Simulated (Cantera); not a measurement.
Predominance diagram of V at 527 °C against the partial pressures of O₂ and N₂ (log10, bar). Cantera with NASA thermochemical tables; ideal gases at 1 bar, condensed phases pure. Candidates: V(s), VN(s), VO(s), V₂O₃(s), V₂O₄(s), V₂O₅(s). Only these pure phases compete in this equilibrium. VN, VO: taken at fixed stoichiometry. Not in the tables: V₃O₅ to V₆O₁₃, V₂N.

```
log p(N₂) \ log p(O₂)
        columns: -40, -37.6, -35.3, -32.9, -30.6, -28.2, -25.9, -23.5, -21.2, -18.8, -16.5, -14.1, -11.8, -9.4, -7.1, -4.7, -2.4, 0
      0  A A A A B B B B B B C C C C C D D D
   -2.1  A A A A B B B B B B C C C C C D D D
   -4.2  A A A B B B B B B B C C C C C D D D
   -6.3  A A B B B B B B B B C C C C C D D D
   -8.4  A A B B B B B B B B C C C C C D D D
  -10.6  A B B B B B B B B B C C C C C D D D
  -12.7  E B B B B B B B B B C C C C C D D D
  -14.8  E B B B B B B B B B C C C C C D D D
  -16.9  E B B B B B B B B B C C C C C D D D
    -19  E B B B B B B B B B C C C C C D D D
```

A: VN(s); B: V₂O₃(s); C: V₂O₄(s); D: V₂O₅(s); E: VO(s).
